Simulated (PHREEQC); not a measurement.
Solution (25 °C): 4.2 mmol/kgw CuSO4 and 0.46 mmol/kgw H3BO3. Closed to the air; pH follows from the charge balance.

All values are PHREEQC results (ion-association model, wateq4f.dat), not measurements.

Give the saturation index SI = log(IAP/K) of Antlerite (Cu3(OH)4SO4), Brochantite (Cu4(OH)6SO4), Cu(OH)2 (Cu(OH)2), Tenorite (CuO), before anything precipitates. Which could form?

Antlerite +1.22; Brochantite +1.60; Cu(OH)2 -1.21; Tenorite -0.19. Supersaturated: Antlerite, Brochantite. (pH 5.05.)
